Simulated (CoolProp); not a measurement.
A single-stage vapour-compression cycle with the fluid: evaporating at 301.15 K (dew point), condensing at 357.15 K (bubble point), superheat 0 K, subcooling 0 K, compressor efficiency 0.9, no pressure losses. The same conditions are run with several fluids, on thermodynamics alone (safety and materials aside).

The numbers come from the reference Helmholtz-energy equation of state of each fluid (R11: Jacobsen 1992; R113: Marx 1992; diethyl ether: Thol 2014; R245fa: Akasaka 2015; carbonyl sulfide: Lemmon 2006; n-butane: Bücker 2006) in CoolProp.

### Question
Rank R11, R113, diethyl ether, R245fa, carbonyl sulfide, n-butane by cooling COP, highest first.

### Answer
R11 (3.94), R113 (3.72), diethyl ether (3.61), R245fa (3.43), n-butane (3.39), carbonyl sulfide (3.17)

```json
[
 {"fluid": "R11", "pressure ratio": "4.89", "discharge temperature (K)": "364.6", "refrigerating effect (kJ/kg)": "128", "volumetric capacity (kJ/m³)": "863"},
 {"fluid": "R113", "pressure ratio": "5.84", "discharge temperature (K)": "357.1", "refrigerating effect (kJ/kg)": "97.2", "volumetric capacity (kJ/m³)": "376"},
 {"fluid": "diethyl ether", "pressure ratio": "5.56", "discharge temperature (K)": "357.1", "refrigerating effect (kJ/kg)": "226", "volumetric capacity (kJ/m³)": "558"},
 {"fluid": "R245fa", "pressure ratio": "5.25", "discharge temperature (K)": "357.1", "refrigerating effect (kJ/kg)": "111", "volumetric capacity (kJ/m³)": "1040"},
 {"fluid": "carbonyl sulfide", "pressure ratio": "3.18", "discharge temperature (K)": "395.3", "refrigerating effect (kJ/kg)": "152", "volumetric capacity (kJ/m³)": "6090"},
 {"fluid": "n-butane", "pressure ratio": "4.13", "discharge temperature (K)": "357.1", "refrigerating effect (kJ/kg)": "210", "volumetric capacity (kJ/m³)": "1410"}
]
```

The compression ends wet for: R113; diethyl ether; R245fa; n-butane.
